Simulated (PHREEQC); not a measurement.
Part of a PHREEQC output (ion-association model, phreeqc.dat) (species under 1e-09 mol/kgw left out):

```
Initial solution 1.

-----------------------------Solution composition------------------------------

	Elements           Molality       Moles

	F                 1.269e-03   1.269e-03
	Tma               6.900e-05   6.900e-05

----------------------------Description of solution----------------------------

                                       pH  =   3.275      Charge balance
                                       pe  =   4.000
    Specific Conductance (µS/cm,  42°C)  = 311
                        Density (g/cm³)  =   0.99145
                               Volume (L)  =   1.00865
                        Activity of water  =   1.000
                 Ionic strength (mol/kgw)  =   6.155e-04
                       Mass of water (kg)  =   1.000e+00
                 Total alkalinity (eq/kg)  =  -1.200e-03
                       Temperature (°C)  =  42.00
                  Electrical balance (eq)  =  -2.848e-15
 Percent error, 100*(Cat-|An|)/(Cat+|An|)  =  -0.00
                               Iterations  =   7
                                  Total H  = 1.110136e+02
                                  Total O  = 5.550622e+01

----------------------------Distribution of species----------------------------

                                               Log       Log       Log    mole V
   Species          Molality    Activity  Molality  Activity     Gamma  cm³/mol

   H+              5.465e-04   5.314e-04    -3.262    -3.275    -0.012      0.00
   H2O             5.551e+01   1.000e+00     1.744    -0.000     0.000     18.17
F             1.269e-03
   HF              6.518e-04   6.519e-04    -3.186    -3.186     0.000     13.12
   F-              6.138e-04   5.962e-04    -3.212    -3.225    -0.013     -1.37
   HF2-            1.693e-06   1.645e-06    -5.771    -5.784    -0.013     22.54
Tma           6.900e-05
   Tma+            6.900e-05   6.702e-05    -4.161    -4.174    -0.013     (0)

------------------------------Saturation indices-------------------------------

  Phase               SI** log IAP   log K(315 K,   1 atm)

  H2(g)           -14.64    -17.77   -3.13  H2
  H2O(g)           -1.09     -0.00    1.09  H2O
  O2(g)           -48.66    -51.65   -2.99  O2

**For a gas, SI = log10(fugacity). Fugacity = pressure * phi / 1 atm.
  For ideal gases, phi = 1.
```

Problem. What share of the F does its main species hold, and what mean charge does dissolved F carry?

Solution. HF holds 51 % of the F; over all its species the charge per F is -0.49.

Precipitation was switched off in this run. (CH3)4N+ isn't in the database: it is added as a free cation with an ion size of 4 Å. Away from 25 °C the constants follow the database's enthalpies or fits; those with neither stay at their 25 °C values. Rows of some solids may be left out of the saturation table. The pe isn't typed and stays at its default of 4, so the indices of metals, sulfur and redox gases mean little. The printed conductance leaves out ions that have no diffusion coefficient in the database. Solids whose constants lack an enthalpy keep their 25 °C log K in the table.
